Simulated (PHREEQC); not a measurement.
PHREEQC input (ion-association model, wateq4f.dat):

```
SOLUTION 1
  temp 35
  units mmol/kgw
  pH 7 charge
  C(4) 4.9
  Na 9.8
  Cl 0.28
  Cu(2) 0.14
END
```

Output (species under 1e-12 mol/kgw left out):

```
Initial solution 1.

-----------------------------Solution composition------------------------------

	Elements           Molality       Moles

	C(4)              4.900e-03   4.900e-03
	Cl                2.800e-04   2.800e-04
	Cu(2)             1.400e-04   1.400e-04
	Na                9.800e-03   9.800e-03

----------------------------Description of solution----------------------------

                                       pH  =  10.563      Charge balance
                                       pe  =   4.000
                        Activity of water  =   1.000
                 Ionic strength (mol/kgw)  =   1.242e-02
                       Mass of water (kg)  =   1.000e+00
                 Total alkalinity (eq/kg)  =   9.800e-03
                       Total CO2 (mol/kg)  =   4.900e-03
                       Temperature (°C)  =  35.00
                  Electrical balance (eq)  =   1.584e-13
 Percent error, 100*(Cat-|An|)/(Cat+|An|)  =   0.00
                               Iterations  =  10
                                  Total H  = 1.110147e+02
                                  Total O  = 5.552204e+01

----------------------------Distribution of species----------------------------

                                               Log       Log       Log    mole V
   Species          Molality    Activity  Molality  Activity     Gamma  cm³/mol

   OH-             8.454e-04   7.513e-04    -3.073    -3.124    -0.051     (0)
   H+              3.020e-11   2.733e-11   -10.520   -10.563    -0.043      0.00
   H2O             5.551e+01   9.997e-01     1.744    -0.000     0.000     18.12
C(4)          4.900e-03
   CO3-2           3.202e-03   2.052e-03    -2.495    -2.688    -0.193     (0)
   HCO3-           1.120e-03   1.003e-03    -2.951    -2.999    -0.048     (0)
   NaCO3-          5.726e-04   5.123e-04    -3.242    -3.290    -0.048     (0)
   NaHCO3          4.626e-06   4.639e-06    -5.335    -5.334     0.001     (0)
   Cu(CO3)2-2      2.259e-07   1.423e-07    -6.646    -6.847    -0.201     (0)
   CO2             5.581e-08   5.597e-08    -7.253    -7.252     0.001     (0)
   CuCO3           5.493e-08   5.509e-08    -7.260    -7.259     0.001     (0)
   CuHCO3+         2.819e-12   2.511e-12   -11.550   -11.600    -0.050     (0)
Cl            2.800e-04
   Cl-             2.800e-04   2.489e-04    -3.553    -3.604    -0.051     (0)
Cu(2)         1.400e-04
   Cu(OH)2         1.394e-04   1.398e-04    -3.856    -3.855     0.001     (0)
   Cu(OH)3-        3.458e-07   3.081e-07    -6.461    -6.511    -0.050     (0)
   Cu(CO3)2-2      2.259e-07   1.423e-07    -6.646    -6.847    -0.201     (0)
   CuCO3           5.493e-08   5.509e-08    -7.260    -7.259     0.001     (0)
   Cu(OH)4-2       3.569e-09   2.249e-09    -8.447    -8.648    -0.201     (0)
   CuOH+           2.054e-09   1.829e-09    -8.687    -8.738    -0.050     (0)
   Cu+2            7.734e-12   4.998e-12   -11.112   -11.301    -0.190     (0)
   Cu2(OH)2+2      6.067e-12   3.823e-12   -11.217   -11.418    -0.201     (0)
   CuHCO3+         2.819e-12   2.511e-12   -11.550   -11.600    -0.050     (0)
Na            9.800e-03
   Na+             9.223e-03   8.229e-03    -2.035    -2.085    -0.050     (0)
   NaCO3-          5.726e-04   5.123e-04    -3.242    -3.290    -0.048     (0)
   NaHCO3          4.626e-06   4.639e-06    -5.335    -5.334     0.001     (0)

------------------------------Saturation indices-------------------------------

  Phase               SI** log IAP   log K(308 K,   1 atm)

  Atacamite        -1.41      5.48    6.90  Cu2(OH)3Cl
  Azurite          -0.66      2.35    3.02  Cu3(OH)2(CO3)2
  CO2(g)           -5.68     -7.25   -1.58  CO2
  Cu(OH)2           1.55      9.83    8.28  Cu(OH)2
  CuCO3            -4.36    -13.99   -9.63  CuCO3
  H2(g)           -29.13    -32.32   -3.19  H2
  H2O(g)           -1.26     -0.00    1.26  H2O
  Halite           -7.29     -5.69    1.60  NaCl
  Malachite         1.41      6.09    4.68  Cu2(OH)2CO3
  Melanothallite  -21.95    -18.51    3.44  CuCl2
  Nahcolite        -4.62     -5.08   -0.46  NaHCO3
  Natron           -5.92     -6.86   -0.94  Na2CO3:10H2O
  O2(g)           -21.66    -24.62   -2.96  O2
  Tenorite          2.57      9.83    7.26  CuO
  Thermonatrite    -6.92     -6.86    0.06  Na2CO3:H2O
  Trona           -10.72    -11.94   -1.22  NaHCO3:Na2CO3:2H2O

**For a gas, SI = log10(fugacity). Fugacity = pressure * phi / 1 atm.
  For ideal gases, phi = 1.
```

This is a speciation only: nothing precipitates in the calculation. Saturation is exceeded, for instance for Cu(OH)2, Malachite; the values hold only as long as no solid forms. The database's constant for dissolved Cu(OH)2 is higher than later reviews accept. Rows of some solids may be left out of the saturation table. The pe isn't typed and stays at its default of 4, so the indices of metals, sulfur and redox gases mean little. Solids whose constants lack an enthalpy keep their 25 °C log K in the table.
